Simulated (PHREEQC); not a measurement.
PHREEQC input (ion-association model, wateq4f.dat):

```
SOLUTION_SPECIES
  PO4-3 + 3H+ = H3PO4  # constants of phreeqc.dat
    -log_k 21.721
    -delta_h -10.1 kJ
SOLUTION 1
  temp 25
  units mol/kgw
  pH 7 charge
  P 0.078
  Na 0.0852
  F 0.0028
  Cl 0.0044
  C(4) 1 CO2(g) -3.4
END
```

Output (species under 1e-08 mol/kgw left out):

```
Initial solution 1.

-----------------------------Solution composition------------------------------

	Elements           Molality       Moles

	C(4)              1.357e-05   1.357e-05  Equilibrium with CO2(g)
	Cl                4.400e-03   4.400e-03
	F                 2.800e-03   2.800e-03
	Na                8.520e-02   8.520e-02
	P                 7.800e-02   7.800e-02

----------------------------Description of solution----------------------------

                                       pH  =   4.552      Charge balance
                                       pe  =   4.000
                        Activity of water  =   0.997
                 Ionic strength (mol/kgw)  =   8.548e-02
                       Mass of water (kg)  =   1.000e+00
                 Total alkalinity (eq/kg)  =  -1.108e-13
                       Total CO2 (mol/kg)  =   1.357e-05
                       Temperature (°C)  =  25.00
                  Electrical balance (eq)  =   4.622e-13
 Percent error, 100*(Cat-|An|)/(Cat+|An|)  =   0.00
                               Iterations  =  16
                                  Total H  = 1.111684e+02
                                  Total O  = 5.581824e+01

----------------------------Distribution of species----------------------------

                                               Log       Log       Log    mole V
   Species          Molality    Activity  Molality  Activity     Gamma  cm³/mol

   H+              3.371e-05   2.804e-05    -4.472    -4.552    -0.080      0.00
   H2O             5.551e+01   9.971e-01     1.744    -0.001     0.000     18.07
C(4)          1.357e-05
   CO2             1.329e-05   1.355e-05    -4.876    -4.868     0.009     (0)
   HCO3-           2.688e-07   2.144e-07    -6.571    -6.669    -0.098     (0)
Cl            4.400e-03
   Cl-             4.400e-03   3.413e-03    -2.357    -2.467    -0.110     (0)
F             2.800e-03
   F-              2.637e-03   2.039e-03    -2.579    -2.691    -0.112     (0)
   HF              8.407e-05   8.574e-05    -4.075    -4.067     0.009     (0)
   NaF             7.754e-05   7.908e-05    -4.110    -4.102     0.009     (0)
   HF2-            8.674e-07   6.708e-07    -6.062    -6.173    -0.112     (0)
   H2F2            1.878e-08   1.916e-08    -7.726    -7.718     0.009     (0)
Na            8.520e-02
   Na+             8.510e-02   6.739e-02    -1.070    -1.171    -0.101     (0)
   NaF             7.754e-05   7.908e-05    -4.110    -4.102     0.009     (0)
   NaHPO4-         2.252e-05   1.796e-05    -4.647    -4.746    -0.098     (0)
P             7.800e-02
   H2PO4-          7.738e-02   6.172e-02    -1.111    -1.210    -0.098     (0)
   HPO4-2          3.457e-04   1.367e-04    -3.461    -3.864    -0.403     (0)
   H3PO4           2.498e-04   2.548e-04    -3.602    -3.594     0.009     (0)
   NaHPO4-         2.252e-05   1.796e-05    -4.647    -4.746    -0.098     (0)

------------------------------Saturation indices-------------------------------

  Phase               SI** log IAP   log K(298 K,   1 atm)

  CO2(g)           -3.40     -4.87   -1.47  CO2
  H2(g)           -17.10    -20.25   -3.15  H2
  H2O(g)           -1.51     -0.00    1.51  H2O
  Halite           -5.22     -3.64    1.58  NaCl
  Nahcolite        -7.29     -7.84   -0.55  NaHCO3
  Natron          -13.49    -14.80   -1.31  Na2CO3:10H2O
  O2(g)           -48.98    -51.87   -2.89  O2
  Thermonatrite   -14.91    -14.79    0.12  Na2CO3:H2O
  Trona           -21.84    -22.63   -0.80  NaHCO3:Na2CO3:2H2O

**For a gas, SI = log10(fugacity). Fugacity = pressure * phi / 1 atm.
  For ideal gases, phi = 1.
```

This is a speciation only: nothing precipitates in the calculation. H3PO4, which wateq4f.dat lacks, is added to it with the constant of phreeqc.dat. Rows of some solids may be left out of the saturation table. The pe isn't typed and stays at its default of 4, so the indices of metals, sulfur and redox gases mean little.
